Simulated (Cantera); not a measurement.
Standard-state values (1 bar) from the NASA 1993 polynomials, evaluated with Cantera. Values are per mole of reaction as written; species without (g) are pure solids or liquids, kept so even where they would boil at 1 bar.

Cl₂(g) + 2 NH₃(g) + H₂(g) ⇌ 2 NH₄Cl

| T (K) | ΔH° (kJ) | ΔS° (J/K) | ΔG° (kJ) | log10 K |
|---|---|---|---|---|
| 398 | -532.1 | -534.7 | -319.3 | 41.91 |
| 448 | -528.6 | -526.4 | -292.8 | 34.14 |
| 498 | -518.8 | -505.1 | -267.3 | 28.03 |
| 548 | ? | ? | ? | ? |
| 598 | ? | ? | ? | ? |
| 648 | -512.4 | -493.9 | -192.3 | 15.50 |
| 698 | -509.4 | -489.6 | -167.7 | 12.55 |
| 748 | -506.1 | -485.0 | -143.3 | 10.01 |

Problem. Complete the blanks.

Solution. 
- 548, ΔH° (kJ): -517.0
- 548, ΔS° (J/K): -501.7
- 548, ΔG° (kJ): -242.1
- 548, log10 K: 23.08
- 598, ΔH° (kJ): -514.9
- 598, ΔS° (J/K): -498.0
- 598, ΔG° (kJ): -217.1
- 598, log10 K: 18.96
